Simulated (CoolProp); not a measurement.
A simple Rankine cycle with R1234ze(Z): condensing at 297.15 K, boiler at 1.94 MPa, turbine inlet 395.8 K, turbine efficiency 0.6, pump efficiency 0.7, no recuperator. Each further row changes one setting.

Values from CoolProp's reference Helmholtz-energy equation of state, Akasaka 2019.

```json
[
 {"case": "as stated", "thermal efficiency (%)": "10.8", "net work (kJ/kg)": "28.5", "heat in (kJ/kg)": "263", "turbine exit temperature (K)": "328.2", "volume ratio over the turbine": "13.6"},
 {"case": "turbine inlet 415.8 K", "thermal efficiency (%)": "11.0", "net work (kJ/kg)": "32.1", "heat in (kJ/kg)": "291", "turbine exit temperature (K)": "354.0", "volume ratio over the turbine": "12.6"},
 {"case": "condensing temperature 289.15 K", "thermal efficiency (%)": "11.7", "net work (kJ/kg)": "32.1", "heat in (kJ/kg)": "274", "turbine exit temperature (K)": "323.1", "volume ratio over the turbine": "18.0"},
 {"case": "boiler pressure 1.36 MPa", "thermal efficiency (%)": "9.8", "net work (kJ/kg)": "27.4", "heat in (kJ/kg)": "278", "turbine exit temperature (K)": "345.6", "volume ratio over the turbine": "8.47"},
 {"case": "turbine efficiency 0.5", "thermal efficiency (%)": "8.9", "net work (kJ/kg)": "23.4", "heat in (kJ/kg)": "263", "turbine exit temperature (K)": "333.8", "volume ratio over the turbine": "13.8"}
]
```
